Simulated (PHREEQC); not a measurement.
Part of a PHREEQC output (ion-association model, phreeqc.dat) (species under 1e-09 mol/kgw left out):

```
Initial solution 1.

-----------------------------Solution composition------------------------------

	Elements           Molality       Moles

	F                 1.140e-01   1.140e-01
	Na                2.000e-02   2.000e-02

----------------------------Description of solution----------------------------

                                       pH  =   2.440      Charge balance
                                       pe  =   4.000
    Specific Conductance (µS/cm,  25°C)  = 3087
                        Density (g/cm³)  =   0.99863
                               Volume (L)  =   1.00410
                        Activity of water  =   0.998
                 Ionic strength (mol/kgw)  =   2.396e-02
                       Mass of water (kg)  =   1.000e+00
                 Total alkalinity (eq/kg)  =  -9.400e-02
                       Temperature (°C)  =  25.00
                  Electrical balance (eq)  =   7.032e-13
 Percent error, 100*(Cat-|An|)/(Cat+|An|)  =   0.00
                               Iterations  =   8
                                  Total H  = 1.111064e+02
                                  Total O  = 5.550622e+01

----------------------------Distribution of species----------------------------

                                               Log       Log       Log    mole V
   Species          Molality    Activity  Molality  Activity     Gamma  cm³/mol

   H+              4.112e-03   3.630e-03    -2.386    -2.440    -0.054      0.00
   H2O             5.551e+01   9.978e-01     1.744    -0.001     0.000     18.07
F             1.140e-01
   HF              8.405e-02   8.451e-02    -1.075    -1.073     0.002     12.50
   F-              1.812e-02   1.553e-02    -1.742    -1.809    -0.067     -1.20
   HF2-            5.843e-03   5.034e-03    -2.233    -2.298    -0.065     22.18
   NaF             1.524e-04   1.532e-04    -3.817    -3.815     0.002      7.26
Na            2.000e-02
   Na+             1.985e-02   1.715e-02    -1.702    -1.766    -0.063     -1.30
   NaF             1.524e-04   1.532e-04    -3.817    -3.815     0.002      7.26

------------------------------Saturation indices-------------------------------

  Phase               SI** log IAP   log K(298 K,   1 atm)

  H2(g)           -12.93    -16.03   -3.10  H2
  H2O(g)           -1.50     -0.00    1.50  H2O
  O2(g)           -57.43    -60.32   -2.89  O2

**For a gas, SI = log10(fugacity). Fugacity = pressure * phi / 1 atm.
  For ideal gases, phi = 1.
```

Q: What share of the F does its main species hold, and what mean charge does dissolved F carry?

A: HF holds 74 % of the F; over all its species the charge per F is -0.21.

This is a speciation only: nothing precipitates in the calculation. Rows of some solids may be left out of the saturation table. The pe isn't typed and stays at its default of 4, so the indices of metals, sulfur and redox gases mean little. The printed conductance leaves out ions that have no diffusion coefficient in the database.
